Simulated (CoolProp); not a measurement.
A single-stage vapour-compression cycle with the fluid: evaporating at 304.15 K (dew point), condensing at 328.15 K (bubble point), superheat 5 K, subcooling 5 K, compressor efficiency 0.75, no pressure losses. The same conditions are run with several fluids, on thermodynamics alone (safety and materials aside).

Values from CoolProp's reference Helmholtz-energy equation of state of each fluid (n-butane: Bücker 2006; carbonyl sulfide: Lemmon 2006; benzene: Thol 2012; fluoroethane (R161): Wu 2012; isopentane: Lemmon 2006; the fluoroketone C6F12O (FK-5-1-12): McLinden 2015).

```csv
fluid,cooling COP,pressure ratio,discharge temperature (K),refrigerating effect (kJ/kg),volumetric capacity (kJ/m³)
n-butane,___,1.93,333.7,316,2270
carbonyl sulfide,___,1.70,354.7,215,9010
benzene,9.15,2.62,347.5,___,204
fluoroethane (R161),8.37,___,345.4,291,7140
isopentane,8.94,2.10,331.2,305,___
the fluoroketone C6F12O (FK-5-1-12),8.57,___,328.1,76.4,___
```

Question: Fill in the missing entries.

Answer: 
- n-butane, cooling COP: 8.83
- carbonyl sulfide, cooling COP: 8.26
- benzene, refrigerating effect (kJ/kg): 401
- fluoroethane (R161), pressure ratio: 1.79
- isopentane, volumetric capacity (kJ/m³): 1010
- the fluoroketone C6F12O (FK-5-1-12), pressure ratio: 2.40
- the fluoroketone C6F12O (FK-5-1-12), volumetric capacity (kJ/m³): 504

The compression ends wet for: the fluoroketone C6F12O (FK-5-1-12).
